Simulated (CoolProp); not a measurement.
The fluid at 298.15 K and 0.0804 MPa is throttled through a valve to 0.0169 MPa with no heat exchange. The same conditions are run with several fluids, on thermodynamics alone (safety and materials aside).

The numbers come from the reference Helmholtz-energy equation of state of each fluid (R142b: Lemmon 2006; hydrogen sulfide: Lemmon 2006; R1234ze(Z): Akasaka 2019; hydrogen chloride: Thol 2018; cyclopropane: Polt 1992) in CoolProp. The equations of Platzer and Polt are older, rougher fits.

```tsv
fluid	temperature change (K)	final density (kg/m³)
R142b	-1.7	0.692
hydrogen sulfide	-1.1	0.233
R1234ze(Z)	-2.5	0.790
hydrogen chloride	-1.0	0.250
cyclopropane	-1.5	0.289
```
